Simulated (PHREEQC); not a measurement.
Predominance of Cu at 25 °C: total Cu 9e-05 mol/kgw, Cl 0.021, in an inert sodium salt; pH is set by adding NaOH or an inert acid, and the ionic strength runs from 0.064 to 0.21 mol/kgw over the map. No CO2 enters from the air. The second axis is pe, inside the stability field of water, with full redox equilibrium. The run lets Tenorite, Atacamite, CuMetal, Cuprite, Nantokite precipitate or redissolve, and no other solid.  Each point names the form that holds most of the Cu.

Equilibrium calculation in PHREEQC: ion-association model, wateq4f.dat.

Problem. Which form predominates at each of these points? (1) pH 6, pe -3 (Eh -0.18 V); (2) pH 3, pe 15 (Eh 0.89 V); (3) pH 2, pe 9 (Eh 0.53 V); (4) pH 10, pe -1 (Eh -0.06 V); (5) pH 7, pe 2 (Eh 0.12 V); (6) pH 13, pe 2 (Eh 0.12 V); (7) pH 9, pe -3 (Eh -0.18 V).

Solution. (1) CuMetal (solid); (2) Cu+2; (3) Cu+2; (4) Cuprite (solid); (5) Cuprite (solid); (6) Tenorite (solid); (7) CuMetal (solid).

Phases and species missing from the database can't appear, and slow reactions may keep a real system off this map.  Bromine and chlorine redox is not in the database.
